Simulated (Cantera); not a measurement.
An isothermal, constant-pressure homogeneous reactor starts with C2H4 : O2 : N2 = 0.021 : 0.011 : 1 (molar parts), equivalence ratio 5.7, at 1025 K and 12800 Torr. Integrator tolerance rtol = 1e-08.

Cantera simulation using GRI-Mech 3.0 (53 species, 325 reactions); the numbers are that mechanism's predictions, not measurements. GRI-Mech 3.0 was tuned for natural gas; its chemistry of ethylene as a main component is partial and can be far from experiment. GRI-Mech 3.0 stops at C3 and has no aromatics, soot or wall deposition, so with more carbon than oxygen in the feed, carbon stays in small species such as C2H2 where larger ones or solid carbon would form. The pressure lies above the range GRI-Mech 3.0 was tuned for (to about 10 atm).

Question: What does this change do: pressure from 12800 Torr to 2700 Torr?

Answer: 
```json
[
 {"quantity": "x(C2H4) at 3.00 s", "before": "0.0116 (gas-phase equilibrium 0.000182)", "after": "0.0115 (gas-phase equilibrium 0.000306)"},
 {"quantity": "x(O2) at 3.00 s", "before": "<1e-12 (gas-phase equilibrium <1e-12)", "after": "9.74e-9 (gas-phase equilibrium <1e-12)"},
 {"quantity": "x(O) at 3.00 s", "before": "<1e-12 (gas-phase equilibrium <1e-12)", "after": "<1e-12 (gas-phase equilibrium <1e-12)"},
 {"quantity": "x(NO) at 3.00 s", "before": "<1e-12 (gas-phase equilibrium <1e-12)", "after": "<1e-12 (gas-phase equilibrium <1e-12)"},
 {"quantity": "x(C2H2) at 3.00 s", "before": "0.000526 (gas-phase equilibrium 1.02e-5)", "after": "0.000640 (gas-phase equilibrium 5.21e-5)"}
]
```

Question: What does this change do: N2 1 to 0.11 parts?

Answer: 
```json
[
 {"quantity": "x(C2H4) at 3.00 s", "before": "0.0116 (gas-phase equilibrium 0.000182)", "after": "0.0859 (gas-phase equilibrium 0.000551)"},
 {"quantity": "x(O2) at 3.00 s", "before": "<1e-12 (gas-phase equilibrium <1e-12)", "after": "<1e-12 (gas-phase equilibrium <1e-12)"},
 {"quantity": "x(O) at 3.00 s", "before": "<1e-12 (gas-phase equilibrium <1e-12)", "after": "<1e-12 (gas-phase equilibrium <1e-12)"},
 {"quantity": "x(NO) at 3.00 s", "before": "<1e-12 (gas-phase equilibrium <1e-12)", "after": "<1e-12 (gas-phase equilibrium <1e-12)"},
 {"quantity": "x(C2H2) at 3.00 s", "before": "0.000526 (gas-phase equilibrium 1.02e-5)", "after": "0.00493 (gas-phase equilibrium 7.45e-6)"}
]
```
The temperature is held fixed by assumption; the heat of reaction is taken as removed at once.
